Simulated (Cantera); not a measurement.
A Cantera script and what it prints.

```python
import numpy as np
import cantera as ct

gas_names = """
    C CCL CCL2 CCL3 CCL4 CH CHCL CHCL3 CH2 CH2CL2 CH3 CH3CL CH4 C2 C2CL2 C2CL4 C2CL6 C2H C2HCL
    C2H2,acetylene C2H2,vinylidene C2H3,vinyl C2H4 C2H5 C2H6 C3 C3H3,propargyl C3H4,allene C3H4,propyne
    C3H4,cyclo- C3H5,allyl C3H6,propylene C3H6,cyclo- C3H7,n-propyl C3H7,i-propyl C3H8 C4 C4H2
    C4H4,1,3-cyclo- C4H6,butadiene C4H6,2-butyne C4H6,cyclo- C4H8,1-butene C4H8,cis2-buten
    C4H8,tr2-butene C4H8,isobutene C4H8,cyclo- C4H9,n-butyl C4H9,i-butyl C4H9,s-butyl C4H9,t-butyl
    C4H10,isobutane C4H10,n-butane C5 C5H6,1,3cyclo- C5H8,cyclo- C5H10,1-pentene C5H10,cyclo-
    C5H11,pentyl C5H11,t-pentyl C5H12,n-pentane C5H12,i-pentane CH3C(CH3)2CH3 C6H2 C6H5,phenyl C6H6
    C6H10,cyclo- C6H12,1-hexene C6H12,cyclo- C6H13,n-hexyl C7H7,benzyl C7H8 C7H14,1-heptene
    C7H15,n-heptyl C7H16,n-heptane C8H8,styrene C8H10,ethylbenz C8H16,1-octene C8H17,n-octyl
    C8H18,isooctane C8H18,n-octane C9H19,n-nonyl C10H8,naphthale C10H21,n-decyl C12H9,o-bipheny
    C12H10,bipheny CL CL2 H HCL H2 Si SiC SiC2 SiC4H12 SiCL SiCL2 SiCL3 SiCL4 SiH SiHCL3 SiH2 SiH2CL2
    SiH3 SiH3CL SiH4 Si2 Si2C Si3
""".split()
cond_names = """
    C(gr) C6H6(L) C7H8(L) C8H18(L),n-octa Si(cr) Si(L) SiC(b)
""".split()


def load(file, names, dense=False):
    # The tables refer to 1 bar. Condensed volumes are neglected.
    table = {s.name: s for s in ct.Species.list_from_file(file)}
    out = []
    for n in names:
        d = dict(table[n].input_data)
        d["thermo"] = dict(d["thermo"], **{"reference-pressure": 1e5})
        if dense:
            d["equation-of-state"] = {"model": "constant-volume", "density": "1e6 g/cm^3"}
        out.append(ct.Species.from_dict(d))
    return out


gas = ct.Solution(thermo="ideal-gas", species=load("nasa_gas.yaml", gas_names))
cond = {s.name: ct.Solution(thermo="fixed-stoichiometry", species=[s], name=s.name)
        for s in load("nasa_condensed.yaml", cond_names, dense=True)}
atoms = {
    'SiHCl3': {'Si': 1, 'H': 1, 'CL': 3},
    'C2H2': {'C': 2, 'H': 2},
    'H2': {'H': 2},
}
top_T = {'C(gr)': 4500, 'SiC(b)': 3050}  # K; cautious upper limits of use, not melting points


def equilibrate(T, P, feed):
    n = {}
    for name, mol in feed.items():
        for a, k in atoms[name].items():
            n[a] = n.get(a, 0.0) + k * mol
    gas.TPX = T, P, n
    mass = sum(n.values()) * gas.mean_molecular_weight
    gas.equilibrate("TP")
    valid = [c for c in cond.values() if c.min_temp <= T <= top_T.get(c.name, c.max_temp)]
    mix = ct.Mixture([(gas, mass / gas.mean_molecular_weight)] + [(c, 0.0) for c in valid])
    mix.T, mix.P = T, P
    mix.equilibrate("TP", solver="vcs", rtol=1e-11, max_steps=5000)
    return mix


results = []
feed = {'SiHCl3': 1, 'C2H2': 0.73, 'H2': 2000}  # mol
P = 1800  # Pa
for T in [1375, 1475, 1575, 1675, 1775, 1875, 1975, 2075, 2175, 2275, 2375, 2475, 2575]:
    mix = equilibrate(T, P, feed)
    results.append((T, P, feed, dict(zip(mix.species_names, mix.species_moles))))
    x = sorted(zip(gas.X, gas.species_names), reverse=True)
    print(f"T = {T:g} K  P = {P:g} Pa  gas = {mix.phase_moles(0):.4g} mol")
    print("   x: " + "  ".join(f"{s} {v:.3e}" for v, s in x if v > 1e-05))
    print("   condensed (mol): " + ("  ".join(f"{mix.phase(i).name} {mix.phase_moles(i):.4g}"
          for i in range(1, mix.n_phases) if mix.phase_moles(i) > 1e-12) or "none"))
```

Output:

```
T = 1375 K  P = 1800 Pa  gas = 2003 mol
   x: H2 9.984e-01  HCL 1.498e-03  CH4 8.930e-05  H 2.552e-05
   condensed (mol): C(gr) 0.2739  SiC(b) 0.9999
T = 1475 K  P = 1800 Pa  gas = 2003 mol
   x: H2 9.983e-01  HCL 1.498e-03  H 9.659e-05  CH4 5.215e-05
   condensed (mol): C(gr) 0.3286  SiC(b) 0.9999
T = 1575 K  P = 1800 Pa  gas = 2003 mol
   x: H2 9.981e-01  HCL 1.497e-03  H 3.095e-04  CH4 3.261e-05  C2H2,acetylene 2.106e-05
   condensed (mol): C(gr) 0.31  SiC(b) 0.9997
T = 1675 K  P = 1800 Pa  gas = 2004 mol
   x: H2 9.976e-01  HCL 1.496e-03  H 8.644e-04  C2H2,acetylene 5.793e-05  CH4 2.158e-05
   condensed (mol): C(gr) 0.1849  SiC(b) 0.9986
T = 1775 K  P = 1800 Pa  gas = 2005 mol
   x: H2 9.962e-01  H 2.153e-03  HCL 1.493e-03  C2H2,acetylene 1.099e-04  CH4 1.317e-05
   condensed (mol): SiC(b) 0.9912
T = 1875 K  P = 1800 Pa  gas = 2008 mol
   x: H2 9.935e-01  H 4.870e-03  HCL 1.488e-03  C2H2,acetylene 1.273e-04  Si 2.649e-05
   condensed (mol): SiC(b) 0.9316
T = 1975 K  P = 1800 Pa  gas = 2013 mol
   x: H2 9.880e-01  H 1.014e-02  HCL 1.477e-03  C2H2,acetylene 2.044e-04  Si 1.589e-04  SiH 1.525e-05  CL 1.132e-05
   condensed (mol): SiC(b) 0.6101
T = 2075 K  P = 1800 Pa  gas = 2024 mol
   x: H2 9.780e-01  H 1.963e-02  HCL 1.458e-03  Si 4.229e-04  C2H2,acetylene 3.467e-04  SiH 3.213e-05  CL 2.161e-05  SiH2 1.170e-05
   condensed (mol): none
T = 2175 K  P = 1800 Pa  gas = 2040 mol
   x: H2 9.620e-01  H 3.569e-02  HCL 1.430e-03  Si 4.428e-04  C2H2,acetylene 3.479e-04  CL 3.872e-05  SiH 2.709e-05
   condensed (mol): none
T = 2275 K  P = 1800 Pa  gas = 2067 mol
   x: H2 9.365e-01  H 6.124e-02  HCL 1.385e-03  Si 4.489e-04  C2H2,acetylene 3.446e-04  CL 6.539e-05  SiH 2.240e-05
   condensed (mol): none
T = 2375 K  P = 1800 Pa  gas = 2109 mol
   x: H2 8.981e-01  H 9.962e-02  HCL 1.318e-03  Si 4.472e-04  C2H2,acetylene 3.374e-04  CL 1.045e-04  SiH 1.834e-05
   condensed (mol): none
T = 2475 K  P = 1800 Pa  gas = 2171 mol
   x: H2 8.438e-01  H 1.540e-01  HCL 1.223e-03  Si 4.393e-04  C2H2,acetylene 3.254e-04  CL 1.582e-04  SiH 1.486e-05
   condensed (mol): none
T = 2575 K  P = 1800 Pa  gas = 2260 mol
   x: H2 7.712e-01  H 2.267e-01  HCL 1.100e-03  Si 4.255e-04  C2H2,acetylene 3.071e-04  CL 2.271e-04  SiH 1.186e-05
   condensed (mol): none
```

These are equilibrium values from Cantera (NASA tables, ideal gas, pure condensed phases), not measurements of a reactor. Gases not in the tables: Si2H6 and higher silanes.
